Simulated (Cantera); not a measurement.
**Gas-phase reforming**

An isothermal, constant-pressure homogeneous reactor starts with 25.6 % CH4, 74.4 % H2O, at 1473 K and 120 Torr.

Detailed kinetics in Cantera: GRI-Mech 3.0 (53 species, 325 reactions).

```csv
t (s),x CH4,x H2O,x CO,x CH2,x H2O2,x CH2O
0.000500,0.256,0.744,4.70e-12,1.49e-10,<1e-12,2.02e-9
0.00135,0.256,0.744,4.59e-10,8.18e-10,<1e-12,3.25e-8
0.00364,0.256,0.744,2.52e-8,2.43e-9,<1e-12,3.19e-7
0.00981,0.256,0.743,6.66e-7,5.51e-9,<1e-12,1.78e-6
0.0265,0.253,0.743,1.06e-5,1.10e-8,<1e-12,5.79e-6
0.0714,0.245,0.739,7.71e-5,1.36e-8,<1e-12,8.33e-6
0.193,0.226,0.727,0.000309,1.24e-8,<1e-12,6.40e-6
0.519,0.189,0.703,0.00116,1.14e-8,<1e-12,3.94e-6
1.40,0.134,0.663,0.00401,1.04e-8,<1e-12,2.05e-6
3.78,0.0763,0.604,0.0119,8.75e-9,<1e-12,9.12e-7
10.2,0.0431,0.522,0.0318,5.62e-9,<1e-12,3.77e-7
27.5,0.0295,0.429,0.0681,2.65e-9,<1e-12,1.58e-7
74.1,0.0177,0.351,0.107,9.89e-10,<1e-12,6.31e-8
200,0.00743,0.308,0.130,2.80e-10,<1e-12,2.38e-8
```
x: mole fraction; the columns are a selection and need not sum to one.

Equilibrium at this temperature and pressure: CH4 1.15e-8, H2O 0.292, CO 0.139, CH2 <1e-12, H2O2 <1e-12, CH2O 5.31e-9 (gas phase only).
